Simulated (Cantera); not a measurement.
**Premixed flame**

A freely propagating, adiabatic, planar premixed flame of C₂H₆ : O₂ : N₂ = 1 : 4.67 : 17.5 (molar parts), equivalence ratio 0.75, unburnt at 600 K and 0.920 bar; mixture-averaged transport, grid criteria slope 0.08 and curve 0.16, no radiation.

Computed with Cantera and GRI-Mech 3.0 (53 species, 325 reactions). Burning velocities carry a grid error of a few per cent, more on coarse grids.

```tsv
z (mm)	T (K)	u (m/s)	x C₂H₆	x O₂	x HCO	x CH₃	x CH₂CO	x H₂O
-1.08	600	1.12	0.0431	0.201	<1e-8	<1e-8	1.28e-8	6.63e-5
-0.721	603	1.13	0.0431	0.201	<1e-8	<1e-8	2.12e-7	0.000516
-0.541	610	1.14	0.0429	0.200	<1e-8	1.81e-8	1.25e-6	0.00180
-0.360	653	1.23	0.0419	0.196	<1e-8	4.20e-7	1.15e-5	0.00769
-0.180	938	1.79	0.0315	0.169	3.69e-7	0.000152	0.000181	0.0371
-0.0901	1285	2.50	0.0148	0.135	1.15e-5	0.00139	0.000574	0.0678
0	1634	3.22	0.00127	0.0956	5.89e-5	0.00132	0.000751	0.0974
0.0901	1773	3.49	6.02e-6	0.0730	1.35e-5	7.65e-5	0.000172	0.109
0.180	1819	3.57	<1e-8	0.0644	7.02e-7	3.10e-6	1.23e-5	0.112
0.360	1880	3.67	<1e-8	0.0584	2.84e-8	1.17e-8	5.47e-8	0.112
0.721	1958	3.80	<1e-8	0.0547	1.20e-8	<1e-8	<1e-8	0.114
1.44	2039	3.94	<1e-8	0.0523	<1e-8	<1e-8	<1e-8	0.118
2.88	2108	4.05	<1e-8	0.0505	<1e-8	<1e-8	<1e-8	0.121
```
x: mole fraction of selected species; z is measured from the peak of heat release.

```json
{
  "laminar_burning_velocity": "112 cm/s",
  "thermal_thickness": "0.360 mm",
  "peak x(HCO)": "5.90e-5",
  "peak x(CH₃)": "0.00201",
  "peak x(CH₂CO)": "0.000816",
  "grid_points": "142"
}
```
